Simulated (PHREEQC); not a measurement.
PHREEQC input (ion-association model, wateq4f.dat):

```
SOLUTION 1
  temp 25
  units mmol/kgw
  pH 7 charge
  Si 13
  F 78
  N(-3) 80.2
  I 0.87
  K 0.87
  C(4) 29.2
END
```

Output (species under 1e-12 mol/kgw left out):

```
Initial solution 1.

-----------------------------Solution composition------------------------------

	Elements           Molality       Moles

	C(4)              2.920e-02   2.920e-02
	F                 7.800e-02   7.800e-02
	I                 8.700e-04   8.700e-04
	K                 8.700e-04   8.700e-04
	N(-3)             8.020e-02   8.020e-02
	Si                1.300e-02   1.300e-02

----------------------------Description of solution----------------------------

                                       pH  =   5.924      Charge balance
                                       pe  =   4.000
                        Activity of water  =   0.997
                 Ionic strength (mol/kgw)  =   8.282e-02
                       Mass of water (kg)  =   1.000e+00
                 Total alkalinity (eq/kg)  =   2.200e-03
                       Total CO2 (mol/kg)  =   2.920e-02
                       Temperature (°C)  =  25.00
                  Electrical balance (eq)  =   3.349e-13
 Percent error, 100*(Cat-|An|)/(Cat+|An|)  =   0.00
                               Iterations  =  15
                                  Total H  = 1.113876e+02
                                  Total O  = 5.561890e+01

----------------------------Distribution of species----------------------------

                                               Log       Log       Log    mole V
   Species          Molality    Activity  Molality  Activity     Gamma  cm³/mol

   H+              1.431e-06   1.192e-06    -5.845    -5.924    -0.079      0.00
   OH-             1.079e-08   8.373e-09    -7.967    -8.077    -0.110     (0)
   H2O             5.551e+01   9.967e-01     1.744    -0.001     0.000     18.07
C(4)          2.920e-02
   CO2             1.981e-02   2.019e-02    -1.703    -1.695     0.008     (0)
   HCO3-           9.393e-03   7.510e-03    -2.027    -2.124    -0.097     (0)
   CO3-2           7.232e-07   2.955e-07    -6.141    -6.529    -0.389     (0)
F             7.800e-02
   F-              6.720e-02   5.213e-02    -1.173    -1.283    -0.110     (0)
   SiF6-2          1.777e-03   7.097e-04    -2.750    -3.149    -0.399     (0)
   HF              9.141e-05   9.317e-05    -4.039    -4.031     0.008     (0)
   HF2-            2.402e-05   1.863e-05    -4.619    -4.730    -0.110     (0)
   H2F2            2.219e-08   2.262e-08    -7.654    -7.645     0.008     (0)
I             8.700e-04
   I-              8.700e-04   6.890e-04    -3.060    -3.162    -0.101     (0)
K             8.700e-04
   K+              8.700e-04   6.768e-04    -3.060    -3.170    -0.109     (0)
N(-3)         8.020e-02
   NH4+            8.017e-02   6.349e-02    -1.096    -1.197    -0.101     (0)
   NH3             3.036e-05   3.036e-05    -4.518    -4.518     0.000     (0)
Si            1.300e-02
   H4SiO4          1.122e-02   1.144e-02    -1.950    -1.942     0.008     (0)
   SiF6-2          1.777e-03   7.097e-04    -2.750    -3.149    -0.399     (0)
   H3SiO4-         1.808e-06   1.415e-06    -5.743    -5.849    -0.107     (0)

------------------------------Saturation indices-------------------------------

  Phase               SI** log IAP   log K(298 K,   1 atm)

  Chalcedony        1.61     -1.94   -3.55  SiO2
  CO2(g)           -0.23     -1.69   -1.47  CO2
  Cristobalite      1.65     -1.94   -3.59  SiO2
  H2(g)           -19.85    -23.00   -3.15  H2
  H2O(g)           -1.51     -0.00    1.51  H2O
  NH3(g)           -6.29     -4.52    1.77  NH3
  O2(g)           -43.50    -46.39   -2.89  O2
  Quartz            2.04     -1.94   -3.98  SiO2
  Silicagel         1.08     -1.94   -3.02  SiO2
  SiO2(a)           0.77     -1.94   -2.71  SiO2

**For a gas, SI = log10(fugacity). Fugacity = pressure * phi / 1 atm.
  For ideal gases, phi = 1.
```

This is a speciation only: nothing precipitates in the calculation. Saturation is exceeded, for instance for SiO2(a), Quartz (slow to form); the values hold only as long as no solid forms. Carbamate, which ammonia and carbonate form, is missing from the database. SiF6-2 is the database's only silicon fluoride. Rows of some solids may be left out of the saturation table. The pe isn't typed and stays at its default of 4, so the indices of metals, sulfur and redox gases mean little.
